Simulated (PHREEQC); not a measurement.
Predominance of Pb at 40 °C: total Pb 0.005 mol/kgw, in an inert sodium salt; pH is set by adding NaOH or an inert acid, and the ionic strength runs from 0.023 to 0.46 mol/kgw over the map. No CO2 enters from the air. The second axis is log10 of total F in mol/kgw; Pb is present as Pb, under 0.21 atm of O2. Solids allowed: PbF2, Litharge. Others were left out.  Each point names the form that holds most of the Pb.

Model: ion-association model, wateq4f.dat, run in PHREEQC.

```
log total F | pH from 1 to 9 in steps of 0.67
    -1 | a a b b b b b b b b b b d
 -1.42 | a a a b b b b b b b b c d
 -1.83 | a a a a a b b b b b c c d
 -2.25 | a a a a a a a a a a c c d
 -2.67 | a a a a a a a a a a c c d
 -3.08 | a a a a a a a a a a c c d
  -3.5 | a a a a a a a a a a c c d
 -3.92 | a a a a a a a a a a c c d
 -4.33 | a a a a a a a a a a c c d
 -4.75 | a a a a a a a a a a c c d
 -5.17 | a a a a a a a a a a c c d
 -5.58 | a a a a a a a a a a c c d
    -6 | a a a a a a a a a a c c d
```

Key: a = Pb+2, b = PbF2 (solid), c = Pb3(OH)4+2, d = Litharge (solid).

Phases and species missing from the database can't appear, and slow reactions may keep a real system off this map. Constants without temperature data keep their 25 °C values here.
